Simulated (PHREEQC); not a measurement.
A solution holds 0.017 mol/kgw NaH2PO4, 0.00023 mol/kgw Na2CO3 and 0.00044 mol/kgw KCl, at 35 °C. Closed to the air; pH follows from the charge balance.

Model: ion-association model, phreeqc.dat, run in PHREEQC.

The ionic strength comes out as 0.0183 mol/kgw. What activity coefficients do K+, Na+, NaHPO4-, H+, HPO4-2 get?

K+ 0.87, Na+ 0.87, NaHPO4- 0.88, H+ 0.89, HPO4-2 0.59.

No solid was allowed to form. Species that the database lacks are ignored.
